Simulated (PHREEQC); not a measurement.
Consider water at 25 °C with 0.0073 mol/kgw FeSO4, 0.0017 mol/kgw NaH2PO4 and 0.00024 mol/kgw HCl. Closed to the air; pH follows from the charge balance.

Equilibrium calculation in PHREEQC: ion-association model, phreeqc.dat.

**Question.** Give the saturation index SI = log(IAP/K) of Melanterite (FeSO4:7H2O), Vivianite (Fe3(PO4)2:8H2O), before anything precipitates. Which could form?

**Answer.** Melanterite -2.85; Vivianite -1.94. All of them are undersaturated. (pH 3.82.)
